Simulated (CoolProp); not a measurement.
The fluid at 298.15 K and 0.103 MPa flows at 0.1 m/s in a round tube of 6 mm bore and 1.5 µm roughness, fully developed (64/Re and Nu = 3.66 if laminar; Colebrook and Gnielinski if turbulent). The same conditions are run with several fluids, on thermodynamics alone (safety and materials aside).

Model: reference Helmholtz-energy equation of state of each fluid (n-dodecane: Lemmon 2004; toluene: Lemmon 2006; n-octane: Beckmüller 2019; n-nonane: Lemmon 2006; n-hexane: Thol 2019), in CoolProp.

```
fluid       Reynolds number  Darcy friction factor  pressure drop (Pa/m)  heat-transfer coefficient (W/(m² K))  mass flow (kg/h)
----------  ---------------  ---------------------  --------------------  ------------------------------------  ----------------
n-dodecane              329                  0.194                   121                            (withheld)        (withheld)
toluene          (withheld)                 0.0683                  49.1                            (withheld)              8.78
n-octane                819             (withheld)                  45.5                                  76.0              7.11
n-nonane                655                 0.0977            (withheld)                                  77.3              7.27
n-hexane         (withheld)                 0.0485                  26.5                            (withheld)              6.67
```

Fill in the missing entries.


- n-dodecane, heat-transfer coefficient (W/(m² K)): 82.5
- n-dodecane, mass flow (kg/h): 7.59
- toluene, Reynolds number: 937
- toluene, heat-transfer coefficient (W/(m² K)): 79.5
- n-octane, Darcy friction factor: 0.0781
- n-nonane, pressure drop (Pa/m): 58.1
- n-hexane, Reynolds number: 1320
- n-hexane, heat-transfer coefficient (W/(m² K)): 73.2

Transport values come from each fluid's own correlations.
